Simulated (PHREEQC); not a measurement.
Part of a PHREEQC output (Pitzer model, pitzer.dat) (species under 1e-09 mol/kgw left out):

```
Initial solution 1.

-----------------------------Solution composition------------------------------

	Elements           Molality       Moles

	Cl                1.000e-01   1.000e-01
	Mn                2.900e-02   2.900e-02
	S(6)              2.900e-02   2.900e-02

----------------------------Description of solution----------------------------

                                       pH  =   1.188      Charge balance
                                       pe  =   4.000
    Specific Conductance (µS/cm,  24°C)  = 32069
                        Density (g/cm³)  =   1.00307
                               Volume (L)  =   1.00494
                        Activity of water  =   0.996
                 Ionic strength (mol/kgw)  =   1.812e-01
                       Mass of water (kg)  =   1.000e+00
                 Total alkalinity (eq/kg)  =  -1.000e-01
                       Temperature (°C)  =  24.00
                  Electrical balance (eq)  =   7.508e-12
 Percent error, 100*(Cat-|An|)/(Cat+|An|)  =   0.00
                               Iterations  =  17
                         Gamma iterations  =   4
                      Osmotic coefficient  =   0.88357
                         Density of water  =   0.99729
                                  Total H  = 1.111124e+02
                                  Total O  = 5.562222e+01

----------------------------Distribution of species----------------------------

                                                    MacInnes  MacInnes
                                MacInnes       Log       Log       Log    mole V
   Species          Molality    Activity  Molality  Activity     Gamma  cm³/mol

   H+              8.258e-02   6.485e-02    -1.083    -1.188    -0.105      0.00
   H2O             5.551e+01   9.962e-01     1.744    -0.002     0.000     18.06
Cl            1.000e-01
   Cl-             1.000e-01   7.244e-02    -1.000    -1.140    -0.140     18.41
Mn            2.900e-02
   Mn+2            2.900e-02   8.690e-03    -1.538    -2.061    -0.523    -17.65
S(6)          2.900e-02
   HSO4-           1.742e-02   1.209e-02    -1.759    -1.918    -0.159     40.56
   SO4-2           1.158e-02   2.011e-03    -1.936    -2.697    -0.760     16.27

------------------------------Saturation indices-------------------------------

  Phase               SI** log IAP   log K(297 K,   1 atm)

  H2O(g)           -1.53     -0.00    1.53  H2O

**For a gas, SI = log10(fugacity). Fugacity = pressure * phi / 1 atm.
  For ideal gases, phi = 1.
```

Question: What share of the S does its main species hold, and what mean charge does dissolved S carry?

Answer: HSO4- holds 60 % of the S; over all its species the charge per S is -1.40.

This is a speciation only: nothing precipitates in the calculation. Complexes and solids missing from the database can't appear. Rows of some solids may be left out of the saturation table. The pe isn't typed and stays at its default of 4, so the indices of metals, sulfur and redox gases mean little.
